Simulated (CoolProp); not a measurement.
A single-stage vapour-compression cycle with the fluid: evaporating at 317.15 K (dew point), condensing at 386.15 K (bubble point), superheat 10 K, subcooling 8 K, compressor efficiency 0.75, no pressure losses. The same conditions are run with several fluids, on thermodynamics alone (safety and materials aside).

The numbers come from the reference Helmholtz-energy equation of state of each fluid (R1336mzz(E): Akasaka 2023; neopentane: Lemmon 2006; R365MFC: Lemmon 2016; R1336mzz(Z): McLinden 2020; isopentane: Lemmon 2006) in CoolProp.

```tsv
fluid	cooling COP	pressure ratio	discharge temperature (K)	refrigerating effect (kJ/kg)	volumetric capacity (kJ/m³)
R1336mzz(E)	1.94	5.46	390.3	59.5	1450
neopentane	2.14	4.75	386.2	144	1260
R365MFC	2.41	6.85	386.1	106	699
R1336mzz(Z)	2.34	6.45	386.2	87.4	823
isopentane	2.42	5.51	386.2	192	925
```

The compression ends wet for: neopentane; R365MFC; R1336mzz(Z); isopentane.
